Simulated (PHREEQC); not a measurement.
# Cooling-tower water: speciation

A made-up water analysis in mmol/kgw, 25 °C, pH 6.21, pe 9.9: Na 5.11; K 1.75; Ca 3.18; Mg 2.18; Cl 21.5; S(6) 1.75; Alkalinity (meq/kgw) 6.39; Ba 0.0033; Zn 0.0152; F 0.0599.

Na is adjusted to close the charge balance.
Valence states are taken as typed.

Computed with PHREEQC (ion-association model, wateq4f.dat).

```yaml
ionic_strength: 0.0366 mol/kgw
```

| species | molality | activity | log γ |
|---|---|---|---|
| Cl- | 0.0215 | 0.0179 | -0.079 |
| Na+ | 0.0188 | 0.0158 | -0.075 |
| CO2 | 0.00715 | 0.00721 | 0.004 |
| HCO3- | 0.00615 | 0.00520 | -0.073 |
| Ca+2 | 0.00287 | 0.00147 | -0.291 |
| Mg+2 | 0.00194 | 0.00101 | -0.283 |
| K+ | 0.00174 | 0.00145 | -0.079 |

No solid was allowed to form. Examples of supersaturated solids here: Barite. Others may be too. The database's zinc carbonate complexes are estimates, stronger than later reviews accept.
